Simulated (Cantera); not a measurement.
A perfectly stirred reactor is fed with C2H6 : O2 : N2 = 0.002 : 0.029 : 1 (molar parts), equivalence ratio 0.24, at 2700 Torr; it is held at 1075 K, and followed from long to short residence time.

Detailed kinetics in Cantera: GRI-Mech 3.0 (53 species, 325 reactions).

x: mole fraction; the columns are a selection and need not sum to one.

```json
[
 {"τ (s)": "1.7", "x C2H6": "1.28e-5", "x O2": "0.0218", "x CO": "0.000559", "x NO": "3.23e-10", "x H": "1.32e-8", "x HO2": "3.85e-6", "x HCO": "1.02e-10"},
 {"τ (s)": "0.66", "x C2H6": "2.26e-5", "x O2": "0.0220", "x CO": "0.000862", "x NO": "1.52e-10", "x H": "2.99e-8", "x HO2": "6.00e-6", "x HCO": "2.58e-10"},
 {"τ (s)": "0.26", "x C2H6": "4.05e-5", "x O2": "0.0225", "x CO": "0.00124", "x NO": "6.50e-11", "x H": "6.25e-8", "x HO2": "9.15e-6", "x HCO": "6.24e-10"},
 {"τ (s)": "0.10", "x C2H6": "7.74e-5", "x O2": "0.0231", "x CO": "0.00163", "x NO": "2.55e-11", "x H": "1.20e-7", "x HO2": "1.38e-5", "x HCO": "___"},
 {"τ (s)": "0.040", "x C2H6": "0.000156", "x O2": "0.0241", "x CO": "0.00176", "x NO": "9.61e-12", "x H": "1.89e-7", "x HO2": "2.00e-5", "x HCO": "___"},
 {"τ (s)": "0.016", "x C2H6": "0.000366", "x O2": "0.0256", "x CO": "0.00126", "x NO": "2.28e-12", "x H": "2.14e-7", "x HO2": "2.74e-5", "x HCO": "___"},
 {"τ (s)": "0.0062", "x C2H6": "0.00194", "x O2": "0.0281", "x CO": "4.43e-9", "x NO": "<1e-12", "x H": "2.57e-10", "x HO2": "7.56e-7", "x HCO": "<1e-12"},
 {"τ (s)": "0.0024", "x C2H6": "0.00194", "x O2": "0.0281", "x CO": "2.27e-10", "x NO": "<1e-12", "x H": "9.75e-11", "x HO2": "2.00e-7", "x HCO": "<1e-12"},
 {"τ (s)": "0.00096", "x C2H6": "0.00194", "x O2": "0.0281", "x CO": "1.45e-11", "x NO": "<1e-12", "x H": "3.83e-11", "x HO2": "4.90e-8", "x HCO": "<1e-12"},
 {"τ (s)": "0.00038", "x C2H6": "0.00194", "x O2": "0.0281", "x CO": "<1e-12", "x NO": "<1e-12", "x H": "1.60e-11", "x HO2": "1.01e-8", "x HCO": "<1e-12"}
]
```

**Question.** Complete the blanks.

**Answer.** 
- 0.10, x HCO: 1.47e-9
- 0.040, x HCO: 2.99e-9
- 0.016, x HCO: 4.38e-9
